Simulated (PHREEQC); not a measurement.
PHREEQC input (ion-association model, phreeqc.dat):

```
SOLUTION 1
  temp 25
  units mol/kgw
  pH 7 charge
  S(-2) 0.072
  N(-3) 0.072
END
```

Output (species under 1e-10 mol/kgw left out):

```
Initial solution 1.

-----------------------------Solution composition------------------------------

	Elements           Molality       Moles

	N(-3)             7.200e-02   7.200e-02
	S(-2)             7.200e-02   7.200e-02

----------------------------Description of solution----------------------------

                                       pH  =   8.096      Charge balance
                                       pe  =   4.000
    Specific Conductance (µS/cm,  25°C)  = 8132
                        Density (g/cm³)  =   0.99784
                               Volume (L)  =   1.00585
                        Activity of water  =   0.998
                 Ionic strength (mol/kgw)  =   6.829e-02
                       Mass of water (kg)  =   1.000e+00
                 Total alkalinity (eq/kg)  =   7.200e-02
                       Temperature (°C)  =  25.00
                  Electrical balance (eq)  =  -3.296e-12
 Percent error, 100*(Cat-|An|)/(Cat+|An|)  =  -0.00
                               Iterations  =   5
                                  Total H  = 1.113724e+02
                                  Total O  = 5.550622e+01

----------------------------Distribution of species----------------------------

                                               Log       Log       Log    mole V
   Species          Molality    Activity  Molality  Activity     Gamma  cm³/mol

   OH-             1.596e-06   1.260e-06    -5.797    -5.899    -0.102     -3.82
   H+              9.524e-09   8.010e-09    -8.021    -8.096    -0.075      0.00
   H2O             5.551e+01   9.976e-01     1.744    -0.001     0.000     18.07
N(-3)         7.200e-02
   NH4+            6.829e-02   5.304e-02    -1.166    -1.275    -0.110     18.14
   NH3             3.714e-03   3.773e-03    -2.430    -2.423     0.007     24.42
S(-2)         7.200e-02
   HS-             6.828e-02   5.393e-02    -1.166    -1.268    -0.102     20.82
   H2S             3.718e-03   3.777e-03    -2.430    -2.423     0.007     37.16
   S-2             1.919e-06   8.131e-07    -5.717    -6.090    -0.373     (0)

------------------------------Saturation indices-------------------------------

  Phase               SI** log IAP   log K(298 K,   1 atm)

  H2(g)           -24.24    -27.34   -3.10  H2
  H2O(g)           -1.50     -0.00    1.50  H2O
  H2S(g)           -1.37     -9.36   -7.99  H2S
  NH3(g)           -4.22     -2.42    1.80  NH3
  O2(g)           -34.80    -37.70   -2.89  O2
  Sulfur           16.89     21.77    4.88  S

**For a gas, SI = log10(fugacity). Fugacity = pressure * phi / 1 atm.
  For ideal gases, phi = 1.
```

This is a speciation only: nothing precipitates in the calculation. Rows of some solids may be left out of the saturation table. The pe isn't typed and stays at its default of 4, so the indices of metals, sulfur and redox gases mean little.
